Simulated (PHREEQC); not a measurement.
Leach liquor: speciation

Dissolve 190 mmol/kgw HCl and 6.1 mmol/kgw CuSO4 at 25 °C and 300 atm. Closed to the air; pH follows from the charge balance.

All values are PHREEQC results (ion-association model, phreeqc.dat), not measurements.

Each row changes one thing in this solution. No solid was allowed to form.

```
case                                               pH  ionic strength (mol/kgw)  Cu+2 (mol/kgw)  CuCl+ (mol/kgw)  CuCl2 (mol/kgw)  CuOH+ (mol/kgw)
-----------------------------------------------  ----  ------------------------  --------------  ---------------  ---------------  ---------------
as made                                          0.83                     0.203         0.00517         0.000809          3.54e-5         1.49e-10
diluted 100-fold with water                      2.74                (withheld)         6.04e-5          2.35e-7         1.87e-10         2.68e-10
CuSO4 replaced by Cu(NO3)2 at the same molality  0.82                     0.207         0.00525         0.000817          3.55e-5         1.47e-10
temperature from 25 to 10 °C                     0.83                     0.204         0.00558         0.000384          2.00e-5         1.62e-10
0.0023 mol/kgw KHSO4 added                       0.83                     0.206         0.00514         0.000802          3.49e-5       (withheld)
diluted 5-fold with water                        1.49                (withheld)         0.00114          5.52e-5       (withheld)         2.03e-10
HCl from 0.19 to 0.038 mol/kgw                   1.53                    0.0539         0.00539         0.000243          2.78e-6         9.89e-10
0.11 mol/kgw Sr(NO3)2 added                      0.85                (withheld)         0.00539         0.000641          2.14e-5         1.35e-10
```

Question: Complete the blanks.

Answer: 
- diluted 100-fold with water, ionic strength (mol/kgw): 0.00213
- 0.0023 mol/kgw KHSO4 added, CuOH+ (mol/kgw): 1.48e-10
- diluted 5-fold with water, ionic strength (mol/kgw): 0.0413
- diluted 5-fold with water, CuCl2 (mol/kgw): 6.64e-7
- 0.11 mol/kgw Sr(NO3)2 added, ionic strength (mol/kgw): 0.531

Complexes and solids missing from the database can't appear. Some of these states are supersaturated (in Celestite, for instance). Under pressure, the constants of complexes without a molar volume in the database are unreliable. At this temperature some constants are extrapolated from 25 °C, and those without enthalpy data are left unchanged.
